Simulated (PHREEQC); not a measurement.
Part of a PHREEQC output (ion-association model, phreeqc.dat) (species under 1e-09 mol/kgw left out):

```
Initial solution 1.

-----------------------------Solution composition------------------------------

	Elements           Molality       Moles

	Cl                3.200e-04   3.200e-04
	F                 3.800e-01   3.800e-01
	N(-3)             1.300e-01   1.300e-01
	Si                2.000e-02   2.000e-02

----------------------------Description of solution----------------------------

                                       pH  =   2.976      Charge balance
                                       pe  =   4.000
    Specific Conductance (µS/cm,  65°C)  = 21726
                        Density (g/cm³)  =   0.98501
                               Volume (L)  =   1.02569
                        Activity of water  =   0.994
                 Ionic strength (mol/kgw)  =   1.513e-01
                       Mass of water (kg)  =   1.000e+00
                 Total alkalinity (eq/kg)  =  -2.503e-01
                       Temperature (°C)  =  65.00
                  Electrical balance (eq)  =   3.092e-10
 Percent error, 100*(Cat-|An|)/(Cat+|An|)  =   0.00
                               Iterations  =  10
                                  Total H  = 1.117028e+02
                                  Total O  = 5.550622e+01

----------------------------Distribution of species----------------------------

                                               Log       Log       Log    mole V
   Species          Molality    Activity  Molality  Activity     Gamma  cm³/mol

   H+              1.328e-03   1.058e-03    -2.877    -2.976    -0.099      0.00
   H2O             5.551e+01   9.936e-01     1.744    -0.003     0.000     18.37
Cl            3.200e-04
   Cl-             3.200e-04   2.302e-04    -3.495    -3.638    -0.143     18.39
F             3.800e-01
   HF              1.352e-01   1.400e-01    -0.869    -0.854     0.015     13.65
   F-              5.722e-02   4.075e-02    -1.242    -1.390    -0.147     -1.48
   HF2-            3.378e-02   2.507e-02    -1.471    -1.601    -0.130     23.05
   SiF6-2          2.000e-02   6.044e-03    -1.699    -2.219    -0.520     44.70
N(-3)         1.300e-01
   NH4+            1.300e-01   8.955e-02    -0.886    -1.048    -0.162     18.52
   NH3             5.552e-07   5.749e-07    -6.256    -6.240     0.015     24.73
Si            2.000e-02
   SiF6-2          2.000e-02   6.044e-03    -1.699    -2.219    -0.520     44.70

------------------------------Saturation indices-------------------------------

  Phase               SI** log IAP   log K(338 K,   1 atm)

  Chalcedony       -7.61    -10.75   -3.14  SiO2
  H2(g)           -14.12    -17.25   -3.14  H2
  H2O(g)           -0.61     -0.00    0.61  H2O
  NH3(g)           -7.32     -6.24    1.08  NH3
  O2(g)           -43.42    -46.50   -3.08  O2
  Quartz           -7.29    -10.75   -3.46  SiO2
  SiO2(a)          -8.33    -10.75   -2.42  SiO2

**For a gas, SI = log10(fugacity). Fugacity = pressure * phi / 1 atm.
  For ideal gases, phi = 1.
```

Q: What share of the F does its main species hold, and what mean charge does dissolved F carry?

A: HF holds 36 % of the F; over all its species the charge per F is -0.34.

No solid was allowed to form. Away from 25 °C the constants follow the database's enthalpies or fits; those with neither stay at their 25 °C values. SiF6-2 is the database's only silicon fluoride. Rows of some solids may be left out of the saturation table. The pe isn't typed and stays at its default of 4, so the indices of metals, sulfur and redox gases mean little. The printed conductance leaves out ions that have no diffusion coefficient in the database. Solids whose constants lack an enthalpy keep their 25 °C log K in the table.
